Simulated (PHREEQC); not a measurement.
Predominance of Cd at 25 °C: total Cd 7e-06 mol/kgw, S(6) 0.00037, Cl 0.0012, in an inert sodium salt; pH is set by adding NaOH or an inert acid, and the ionic strength runs from 0.10 to 0.25 mol/kgw over the map. No CO2 enters from the air. The second axis is pe, inside the stability field of water, with full redox equilibrium. Only these solids could form: Cd(OH)2, CdOHCl, Greenockite, CdMetal.  Each point names the form that holds most of the Cd.

Computed with PHREEQC (ion-association model, wateq4f.dat).

### Question
Which form predominates at each of these points? (1) pH 12, pe -10 (Eh -0.59 V); (2) pH 2, pe 10 (Eh 0.59 V); (3) pH 12, pe -9 (Eh -0.53 V); (4) pH 5, pe 14 (Eh 0.83 V); (5) pH 13, pe 6 (Eh 0.35 V); (6) pH 11, pe 8 (Eh 0.47 V).

### Answer
(1) Greenockite (solid); (2) Cd+2; (3) Greenockite (solid); (4) Cd+2; (5) Cd(OH)2 (solid); (6) Cd(OH)2 (solid).

Phases and species missing from the database can't appear, and slow reactions may keep a real system off this map.  Bromine and chlorine redox is not in the database.
